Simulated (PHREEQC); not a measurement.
PHREEQC input (ion-association model, wateq4f.dat):

```
PHASES
  Fix_H+
    H+ = H+
    -log_k 0
SOLUTION 1
  temp 20
  units mol/kgw
  pH 7 charge
  Cl 0.1
  Na 0.1
END
SELECTED_OUTPUT 1
  -reset false
  -pH true
  -pe true
  -ionic_strength true
  -water true
  -totals Cl Na S Sr S(-2) S(6)
  -molalities H+ Cl- Na+ SO4-2 Sr+2 NaSO4- HSO4- H2S HS- S-2
    O2 SrOH+ OH- SrSO4
  -equilibrium_phases Celestite Mirabilite
PRINT
  -reset false
USE solution 1
EQUILIBRIUM_PHASES 1
  Fix_H+ -5 HCl 10
    -force_equality true
  Celestite 0 0.05
  Mirabilite 0 0
  O2(g) -0.68 10
END
# ... the last block is repeated for the other 12 points of pH, with NaOH or the acid as the point needs
```

Selected output (columns that matter, 13 of 13 rows; pH added in front):

```
pH	mu	Cl	Na	S	Sr	m_H+	m_Cl-	m_Na+	m_SO4-2	m_Sr+2	m_NaSO4-	m_SrOH+	m_OH-	Celestite
5	0.10517	0.10001	0.1	0.0014381	0.0014381	1.2129e-05	0.10001	0.09979	0.0011844	0.0013953	0.00021037	3.5659e-12	8.9098e-10	0.048562
5.67	0.10516	0.1	0.1	0.0014378	0.0014378	2.5932e-06	0.1	0.09979	0.0011846	0.0013951	0.0002104	1.6677e-11	4.1674e-09	0.048562
6.33	0.10516	0.1	0.1	0.0014378	0.0014378	5.6732e-07	0.1	0.09979	0.0011846	0.001395	0.0002104	7.6224e-11	1.9049e-08	0.048562
7	0.10516	0.1	0.1	0.0014378	0.0014378	1.2129e-07	0.1	0.09979	0.0011846	0.001395	0.0002104	3.5653e-10	8.9097e-08	0.048562
7.67	0.10516	0.1	0.1	0.0014378	0.0014378	2.5932e-08	0.1	0.09979	0.0011846	0.001395	0.0002104	1.6676e-09	4.1674e-07	0.048562
8.33	0.10516	0.1	0.1	0.0014378	0.0014378	5.6732e-09	0.1	0.099791	0.0011846	0.001395	0.00021041	7.6224e-09	1.9049e-06	0.048562
9	0.10517	0.1	0.10001	0.0014378	0.0014378	1.2129e-09	0.1	0.099799	0.0011846	0.001395	0.00021042	3.5652e-08	8.9097e-06	0.048562
9.67	0.1052	0.1	0.10004	0.001438	0.001438	2.5932e-10	0.1	0.099831	0.0011848	0.0013951	0.0002105	1.6676e-07	4.1675e-05	0.048562
10.33	0.10535	0.1	0.10019	0.0014391	0.0014391	5.6738e-11	0.1	0.09998	0.0011855	0.0013956	0.00021083	7.6225e-07	0.00019052	0.048561
11	0.10607	0.1	0.1009	0.0014439	0.0014439	1.2134e-11	0.1	0.10068	0.0011887	0.0013976	0.00021242	3.5655e-06	0.00089171	0.048556
11.67	0.10942	0.1	0.1042	0.0014662	0.0014662	2.5983e-12	0.1	0.10398	0.0012037	0.0014068	0.00021986	1.6681e-05	0.0041835	0.048534
12.33	0.12488	0.1	0.11945	0.0015666	0.0015666	5.7216e-13	0.1	0.1192	0.0012697	0.0014477	0.00025433	7.6365e-05	0.019373	0.048433
13	0.20193	0.1	0.19561	0.0020168	0.0020168	1.2524e-13	0.1	0.19518	0.0015458	0.0016136	0.00042919	0.00036135	0.09525	0.047983
```
